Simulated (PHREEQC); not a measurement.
Part of a PHREEQC output (ion-association model, wateq4f.dat) (species under 1e-09 mol/kgw left out):

```
Initial solution 1.

-----------------------------Solution composition------------------------------

	Elements           Molality       Moles

	F                 1.902e-01   1.902e-01
	Na                2.400e-04   2.400e-04

----------------------------Description of solution----------------------------

                                       pH  =   2.088      Charge balance
                                       pe  =   4.000
                        Activity of water  =   0.997
                 Ionic strength (mol/kgw)  =   9.225e-03
                       Mass of water (kg)  =   1.000e+00
                 Total alkalinity (eq/kg)  =  -1.900e-01
                       Temperature (°C)  =  75.00
                  Electrical balance (eq)  =  -1.101e-17
 Percent error, 100*(Cat-|An|)/(Cat+|An|)  =  -0.00
                               Iterations  =  10
                                  Total H  = 1.112024e+02
                                  Total O  = 5.550622e+01

----------------------------Distribution of species----------------------------

                                               Log       Log       Log    mole V
   Species          Molality    Activity  Molality  Activity     Gamma  cm³/mol

   H+              8.986e-03   8.158e-03    -2.046    -2.088    -0.042      0.00
   H2O             5.551e+01   9.968e-01     1.744    -0.001     0.000     18.48
F             1.902e-01
   HF              1.587e-01   1.591e-01    -0.799    -0.798     0.001     (0)
   H2F2            9.267e-03   9.286e-03    -2.033    -2.032     0.001     (0)
   F-              5.458e-03   4.879e-03    -2.263    -2.312    -0.049     (0)
   HF2-            3.767e-03   3.367e-03    -2.424    -2.473    -0.049     (0)
   NaF             6.015e-07   6.028e-07    -6.221    -6.220     0.001     (0)
Na            2.400e-04
   Na+             2.394e-04   2.147e-04    -3.621    -3.668    -0.047     (0)
   NaF             6.015e-07   6.028e-07    -6.221    -6.220     0.001     (0)

------------------------------Saturation indices-------------------------------

  Phase               SI** log IAP   log K(348 K,   1 atm)

  H2(g)           -12.18    -15.51   -3.34  H2
  H2O(g)           -0.40     -0.00    0.40  H2O
  O2(g)           -44.44    -47.54   -3.10  O2

**For a gas, SI = log10(fugacity). Fugacity = pressure * phi / 1 atm.
  For ideal gases, phi = 1.
```

Task: What share of the F does its main species hold, and what mean charge does dissolved F carry?

Result: HF holds 83 % of the F; over all its species the charge per F is -0.05.

Precipitation was switched off in this run. Species that the database lacks are ignored. wateq4f.dat counts part of the HF as a dimer, H2F2, which phreeqc.dat doesn't know; its constant is uncertain. Constants without temperature data keep their 25 °C values here. Rows of some solids may be left out of the saturation table. The pe isn't typed and stays at its default of 4, so the indices of metals, sulfur and redox gases mean little. Solids whose constants lack an enthalpy keep their 25 °C log K in the table.
